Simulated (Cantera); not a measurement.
A freely propagating, adiabatic, planar premixed flame of C2H6 : O2 : N2 = 1 : 3.68 : 13.9 (molar parts), unburnt at 673 K and 3750 Torr; multicomponent transport, grid criteria slope 0.08 and curve 0.16, no radiation.

Detailed kinetics in Cantera: GRI-Mech 3.0 (53 species, 325 reactions). Burning velocities carry a grid error of a few per cent, more on coarse grids.

Question: Predict: laminar burning velocity; thermal thickness; peak x(HCN); peak x(C2H); peak x(CO).

Answer: 
```
Quantity                      Value
------------------------  ---------
laminar burning velocity   119 cm/s
thermal thickness         0.0746 mm
peak x(HCN)                 3.85e-6
peak x(C2H)                 2.85e-6
peak x(CO)                   0.0564
```
